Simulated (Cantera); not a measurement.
A Cantera script and what it prints.

```python
import numpy as np
import cantera as ct

gas_names = """
    C CH CH2 CH3 CH2OH CH3O CH4 CH3OH CO CO2 COOH C2 C2H CHCO,ketyl C2H2,acetylene C2H2,vinylidene
    CH2CO,ketene C2H3,vinyl CH3CO,acetyl C2H4 C2H4O,ethylen CH3CHO,ethanal CH3COOH (HCOOH)2 C2H5 C2H6
    CH3OCH3 C2H5OH C2O C3 C3H3,propargyl C3H4,allene C3H4,propyne C3H4,cyclo- C3H5,allyl C3H6,propylene
    C3H6,cyclo- C3H6O C3H7,n-propyl C3H7,i-propyl C3H8 C3H8O,1propanol C3H8O,2propanol C3O2 C4 C4H2
    C4H4,1,3-cyclo- C4H6,butadiene C4H6,2-butyne C4H6,cyclo- C4H8,1-butene C4H8,cis2-buten
    C4H8,tr2-butene C4H8,isobutene C4H8,cyclo- (CH3COOH)2 C4H9,n-butyl C4H9,i-butyl C4H9,s-butyl
    C4H9,t-butyl C4H10,isobutane C4H10,n-butane C5 C5H6,1,3cyclo- C5H8,cyclo- C5H10,1-pentene
    C5H10,cyclo- C5H11,pentyl C5H11,t-pentyl C5H12,n-pentane C5H12,i-pentane CH3C(CH3)2CH3 C6H2
    C6H5,phenyl C6H5O,phenoxy C6H6 C6H5OH,phenol C6H10,cyclo- C6H12,1-hexene C6H12,cyclo- C6H13,n-hexyl
    C7H7,benzyl C7H8 C7H8O,cresol C7H14,1-heptene C7H15,n-heptyl C7H16,n-heptane C8H8,styrene
    C8H10,ethylbenz C8H16,1-octene C8H17,n-octyl C8H18,isooctane C8H18,n-octane C9H19,n-nonyl
    C10H8,naphthale C10H21,n-decyl C12H9,o-bipheny C12H10,bipheny H HCO HO2 H2 HCHO,formaldehy HCOOH H2O
    H2O2 O OH O2 O3 Si SiC SiC2 SiC4H12 SiH SiH2 SiH3 SiH4 SiO SiO2 Si2 Si2C Si3
""".split()
cond_names = """
    C(gr) C6H6(L) C7H8(L) C8H18(L),n-octa H2O(s) H2O(L) Si(cr) Si(L) SiC(b) SiO2(Lqz) SiO2(hqz) SiO2(L)
""".split()


def load(file, names, dense=False):
    # The tables refer to 1 bar. Condensed volumes are neglected.
    table = {s.name: s for s in ct.Species.list_from_file(file)}
    out = []
    for n in names:
        d = dict(table[n].input_data)
        d["thermo"] = dict(d["thermo"], **{"reference-pressure": 1e5})
        if dense:
            d["equation-of-state"] = {"model": "constant-volume", "density": "1e6 g/cm^3"}
        out.append(ct.Species.from_dict(d))
    return out


gas = ct.Solution(thermo="ideal-gas", species=load("nasa_gas.yaml", gas_names))
cond = {s.name: ct.Solution(thermo="fixed-stoichiometry", species=[s], name=s.name)
        for s in load("nasa_condensed.yaml", cond_names, dense=True)}
atoms = {
    'SiC': {'Si': 1, 'C': 1},
    'CO2': {'C': 1, 'O': 2},
    'H2': {'H': 2},
    'O2': {'O': 2},
}
top_T = {'C(gr)': 4500, 'SiC(b)': 3050}  # K; cautious upper limits of use, not melting points


def equilibrate(T, P, feed):
    n = {}
    for name, mol in feed.items():
        for a, k in atoms[name].items():
            n[a] = n.get(a, 0.0) + k * mol
    gas.TPX = T, P, n
    mass = sum(n.values()) * gas.mean_molecular_weight
    gas.equilibrate("TP")
    valid = [c for c in cond.values() if c.min_temp <= T <= top_T.get(c.name, c.max_temp)]
    mix = ct.Mixture([(gas, mass / gas.mean_molecular_weight)] + [(c, 0.0) for c in valid])
    mix.T, mix.P = T, P
    mix.equilibrate("TP", solver="vcs", rtol=1e-11, max_steps=5000)
    return mix


results = []
P = 4500  # Pa
for T in [1400, 1450, 1500, 1550, 1600, 1650, 1700, 1750, 1800, 1850]:
    for m in [0.016, 0.025, 0.039, 0.06, 0.092, 0.14, 0.22, 0.33, 0.51, 0.78, 1.2]:
        feed = {'SiC': 1, 'CO2': 1.4, 'H2': 6.8, 'O2': m}  # mol
        mix = equilibrate(T, P, feed)
        results.append((T, P, feed, dict(zip(mix.species_names, mix.species_moles))))

for T, P, feed, n in results:
    print(f"{T:7g} {feed['O2']:10.4g}  " + (" + ".join(c for c in cond_names if n.get(c, 0) > 1e-12) or "gas only"))
```

It prints:

```
   1400      0.016  C(gr) + SiO2(hqz)
   1400      0.025  C(gr) + SiO2(hqz)
   1400      0.039  C(gr) + SiO2(hqz)
   1400       0.06  C(gr) + SiO2(hqz)
   1400      0.092  C(gr) + SiO2(hqz)
   1400       0.14  C(gr) + SiO2(hqz)
   1400       0.22  C(gr) + SiO2(hqz)
   1400       0.33  C(gr) + SiO2(hqz)
   1400       0.51  C(gr) + SiO2(hqz)
   1400       0.78  C(gr) + SiO2(hqz)
   1400        1.2  SiO2(hqz)
   1450      0.016  SiC(b) + SiO2(hqz)
   1450      0.025  SiC(b) + SiO2(hqz)
   1450      0.039  SiC(b) + SiO2(hqz)
   1450       0.06  SiC(b) + SiO2(hqz)
   1450      0.092  C(gr) + SiC(b) + SiO2(hqz)
   1450       0.14  C(gr) + SiC(b) + SiO2(hqz)
   1450       0.22  C(gr) + SiC(b) + SiO2(hqz)
   1450       0.33  C(gr) + SiC(b) + SiO2(hqz)
   1450       0.51  C(gr) + SiC(b) + SiO2(hqz)
   1450       0.78  C(gr) + SiO2(hqz)
   1450        1.2  SiO2(hqz)
   1500      0.016  SiC(b) + SiO2(hqz)
   1500      0.025  SiC(b) + SiO2(hqz)
   1500      0.039  SiC(b) + SiO2(hqz)
   1500       0.06  SiC(b) + SiO2(hqz)
   1500      0.092  SiC(b) + SiO2(hqz)
   1500       0.14  SiC(b) + SiO2(hqz)
   1500       0.22  SiC(b) + SiO2(hqz)
   1500       0.33  SiC(b) + SiO2(hqz)
   1500       0.51  SiC(b) + SiO2(hqz)
   1500       0.78  SiC(b) + SiO2(hqz)
   1500        1.2  SiO2(hqz)
   1550      0.016  SiC(b) + SiO2(hqz)
   1550      0.025  SiC(b) + SiO2(hqz)
   1550      0.039  SiC(b) + SiO2(hqz)
   1550       0.06  SiC(b) + SiO2(hqz)
   1550      0.092  SiC(b) + SiO2(hqz)
   1550       0.14  SiC(b) + SiO2(hqz)
   1550       0.22  SiC(b) + SiO2(hqz)
   1550       0.33  SiC(b) + SiO2(hqz)
   1550       0.51  SiC(b) + SiO2(hqz)
   1550       0.78  SiC(b) + SiO2(hqz)
   1550        1.2  SiO2(hqz)
   1600      0.016  SiC(b) + SiO2(hqz)
   1600      0.025  SiC(b) + SiO2(hqz)
   1600      0.039  SiC(b) + SiO2(hqz)
   1600       0.06  SiC(b) + SiO2(hqz)
   1600      0.092  SiC(b) + SiO2(hqz)
   1600       0.14  SiC(b) + SiO2(hqz)
   1600       0.22  SiC(b) + SiO2(hqz)
   1600       0.33  SiC(b) + SiO2(hqz)
   1600       0.51  SiC(b) + SiO2(hqz)
   1600       0.78  SiO2(hqz)
   1600        1.2  SiO2(hqz)
   1650      0.016  SiC(b) + SiO2(hqz)
   1650      0.025  SiC(b) + SiO2(hqz)
   1650      0.039  SiC(b) + SiO2(hqz)
   1650       0.06  SiC(b) + SiO2(hqz)
   1650      0.092  SiC(b) + SiO2(hqz)
   1650       0.14  SiC(b) + SiO2(hqz)
   1650       0.22  SiC(b) + SiO2(hqz)
   1650       0.33  SiC(b) + SiO2(hqz)
   1650       0.51  SiC(b) + SiO2(hqz)
   1650       0.78  SiO2(hqz)
   1650        1.2  SiO2(hqz)
   1700      0.016  SiC(b)
   1700      0.025  SiC(b)
   1700      0.039  SiC(b)
   1700       0.06  SiC(b)
   1700      0.092  SiC(b)
   1700       0.14  SiC(b)
   1700       0.22  SiC(b)
   1700       0.33  SiO2(L)
   1700       0.51  SiO2(L)
   1700       0.78  SiO2(L)
   1700        1.2  SiO2(L)
   1750      0.016  SiC(b)
   1750      0.025  SiC(b)
   1750      0.039  SiC(b)
   1750       0.06  SiC(b)
   1750      0.092  SiC(b)
   1750       0.14  SiC(b)
   1750       0.22  SiC(b)
   1750       0.33  SiO2(L)
   1750       0.51  SiO2(L)
   1750       0.78  SiO2(L)
   1750        1.2  SiO2(L)
   1800      0.016  SiC(b)
   1800      0.025  SiC(b)
   1800      0.039  SiC(b)
   1800       0.06  SiC(b)
   1800      0.092  SiC(b)
   1800       0.14  SiC(b)
   1800       0.22  SiC(b)
   1800       0.33  SiO2(L)
   1800       0.51  SiO2(L)
   1800       0.78  SiO2(L)
   1800        1.2  SiO2(L)
   1850      0.016  SiC(b)
   1850      0.025  SiC(b)
   1850      0.039  SiC(b)
   1850       0.06  SiC(b)
   1850      0.092  SiC(b)
   1850       0.14  SiC(b)
   1850       0.22  SiC(b)
   1850       0.33  SiO2(L)
   1850       0.51  SiO2(L)
   1850       0.78  SiO2(L)
   1850        1.2  SiO2(L)
```

These are equilibrium values from Cantera (NASA tables, ideal gas, pure condensed phases), not measurements of a reactor. Mutual solubility and eutectic melting of coexisting phases are not modelled. The tables hold silica as quartz up to 1696 K and as liquid above; real silica turns to tridymite and cristobalite and melts near 1996 K.
